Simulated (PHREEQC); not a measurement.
Part of a PHREEQC output (ion-association model, wateq4f.dat) (species under 1e-09 mol/kgw left out):

```
Initial solution 1.

-----------------------------Solution composition------------------------------

	Elements           Molality       Moles

	Cl                5.089e-02   5.089e-02
	S(-2)             6.400e-04   6.400e-04
	Zn                2.500e-02   2.500e-02

----------------------------Description of solution----------------------------

                                       pH  =   2.910      Charge balance
                                       pe  =   4.000
                        Activity of water  =   0.999
                 Ionic strength (mol/kgw)  =   7.277e-02
                       Mass of water (kg)  =   1.000e+00
                 Total alkalinity (eq/kg)  =  -8.900e-04
                       Temperature (°C)  =  25.00
                  Electrical balance (eq)  =   2.142e-15
 Percent error, 100*(Cat-|An|)/(Cat+|An|)  =   0.00
                               Iterations  =  10
                                  Total H  = 1.110146e+02
                                  Total O  = 5.550622e+01

----------------------------Distribution of species----------------------------

                                               Log       Log       Log    mole V
   Species          Molality    Activity  Molality  Activity     Gamma  cm³/mol

   H+              1.469e-03   1.232e-03    -2.833    -2.910    -0.077      0.00
   H2O             5.551e+01   9.987e-01     1.744    -0.001     0.000     18.07
Cl            5.089e-02
   Cl-             4.945e-02   3.892e-02    -1.306    -1.410    -0.104     (0)
   ZnCl+           1.349e-03   1.068e-03    -2.870    -2.971    -0.102     (0)
   ZnCl2           4.281e-05   4.353e-05    -4.368    -4.361     0.007     (0)
   ZnCl3-          2.402e-06   1.901e-06    -5.619    -5.721    -0.102     (0)
   ZnCl4-2         8.925e-08   3.709e-08    -7.049    -7.431    -0.381     (0)
   ZnOHCl          1.048e-08   1.065e-08    -7.980    -7.972     0.007     (0)
S(-2)         6.400e-04
   Zn(HS)2         2.895e-04   2.944e-04    -3.538    -3.531     0.007     (0)
   H2S             6.098e-05   6.201e-05    -4.215    -4.208     0.007     (0)
   HS-             7.333e-09   5.758e-09    -8.135    -8.240    -0.105     (0)
Zn            2.500e-02
   Zn+2            2.332e-02   1.019e-02    -1.632    -1.992    -0.359     (0)
   ZnCl+           1.349e-03   1.068e-03    -2.870    -2.971    -0.102     (0)
   Zn(HS)2         2.895e-04   2.944e-04    -3.538    -3.531     0.007     (0)
   ZnCl2           4.281e-05   4.353e-05    -4.368    -4.361     0.007     (0)
   ZnCl3-          2.402e-06   1.901e-06    -5.619    -5.721    -0.102     (0)
   ZnCl4-2         8.925e-08   3.709e-08    -7.049    -7.431    -0.381     (0)
   ZnOH+           1.134e-08   9.064e-09    -7.945    -8.043    -0.097     (0)
   ZnOHCl          1.048e-08   1.065e-08    -7.980    -7.972     0.007     (0)

------------------------------Saturation indices-------------------------------

  Phase               SI** log IAP   log K(298 K,   1 atm)

  H2(g)           -13.82    -16.97   -3.15  H2
  H2O(g)           -1.51     -0.00    1.51  H2O
  H2S(g)           -3.21     -4.21   -1.00  H2S
  O2(g)           -55.55    -58.44   -2.89  O2
  Sphalerite        4.30     -7.32  -11.62  ZnS
  Sulfur            4.78    -10.25  -15.03  S
  Wurtzite          2.36     -7.32   -9.68  ZnS
  Zincite(c)       -7.31      3.83   11.14  ZnO
  Zn(OH)2-a        -8.62      3.83   12.45  Zn(OH)2
  Zn(OH)2-b        -7.92      3.83   11.75  Zn(OH)2
  Zn(OH)2-c        -8.37      3.83   12.20  Zn(OH)2
  Zn(OH)2-e        -7.67      3.83   11.50  Zn(OH)2
  Zn(OH)2-g        -7.88      3.83   11.71  Zn(OH)2
  Zn2(OH)3Cl      -11.87      3.33   15.20  Zn2(OH)3Cl
  Zn5(OH)8Cl2     -28.01     10.49   38.50  Zn5(OH)8Cl2
  ZnCl2           -11.84     -4.81    7.03  ZnCl2
  ZnMetal         -35.75     -9.99   25.76  Zn
  ZnO(a)           -7.48      3.83   11.31  ZnO
  ZnS(a)            1.73     -7.32   -9.05  ZnS

**For a gas, SI = log10(fugacity). Fugacity = pressure * phi / 1 atm.
  For ideal gases, phi = 1.
```

Question: What share of the Zn does its main species hold, and what mean charge does dissolved Zn carry?

Answer: Zn+2 holds 93 % of the Zn; over all its species the charge per Zn is 1.92.

Precipitation was switched off in this run. The solution is supersaturated, for example in ZnS(a), Sphalerite (slow to form), so a real one may precipitate; this is no full list. Complexes and solids missing from the database can't appear. The polysulfide entries of wateq4f.dat were taken out for this run. Rows of some solids may be left out of the saturation table. The pe isn't typed and stays at its default of 4, so the indices of metals, sulfur and redox gases mean little.
